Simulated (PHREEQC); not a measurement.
PHREEQC input (ion-association model, wateq4f.dat):

```
SOLUTION 1
  temp 25
  units mmol/kgw
  pH 7 charge
  F 4.46
  Cs 0.26
END
```

Output (species under 1e-08 mol/kgw left out):

```
Initial solution 1.

-----------------------------Solution composition------------------------------

	Elements           Molality       Moles

	Cs                2.600e-04   2.600e-04
	F                 4.460e-03   4.460e-03

----------------------------Description of solution----------------------------

                                       pH  =   2.899      Charge balance
                                       pe  =   4.000
                        Activity of water  =   1.000
                 Ionic strength (mol/kgw)  =   1.577e-03
                       Mass of water (kg)  =   1.000e+00
                 Total alkalinity (eq/kg)  =  -4.200e-03
                       Temperature (°C)  =  25.00
                  Electrical balance (eq)  =  -6.497e-16
 Percent error, 100*(Cat-|An|)/(Cat+|An|)  =  -0.00
                               Iterations  =   7
                                  Total H  = 1.110166e+02
                                  Total O  = 5.550622e+01

----------------------------Distribution of species----------------------------

                                               Log       Log       Log    mole V
   Species          Molality    Activity  Molality  Activity     Gamma  cm³/mol

   H+              1.317e-03   1.263e-03    -2.880    -2.899    -0.018      0.00
   H2O             5.551e+01   9.999e-01     1.744    -0.000     0.000     18.07
Cs            2.600e-04
   Cs+             2.600e-04   2.487e-04    -3.585    -3.604    -0.019     (0)
F             4.460e-03
   HF              2.825e-03   2.826e-03    -2.549    -2.549     0.000     (0)
   F-              1.560e-03   1.492e-03    -2.807    -2.826    -0.019     (0)
   H2F2            2.080e-05   2.081e-05    -4.682    -4.682     0.000     (0)
   HF2-            1.691e-05   1.617e-05    -4.772    -4.791    -0.019     (0)

------------------------------Saturation indices-------------------------------

  Phase               SI** log IAP   log K(298 K,   1 atm)

  H2(g)           -13.80    -16.95   -3.15  H2
  H2O(g)           -1.51     -0.00    1.51  H2O
  O2(g)           -55.59    -58.49   -2.89  O2

**For a gas, SI = log10(fugacity). Fugacity = pressure * phi / 1 atm.
  For ideal gases, phi = 1.
```

Precipitation was switched off in this run. Species that the database lacks are ignored. Rows of some solids may be left out of the saturation table. The pe isn't typed and stays at its default of 4, so the indices of metals, sulfur and redox gases mean little.
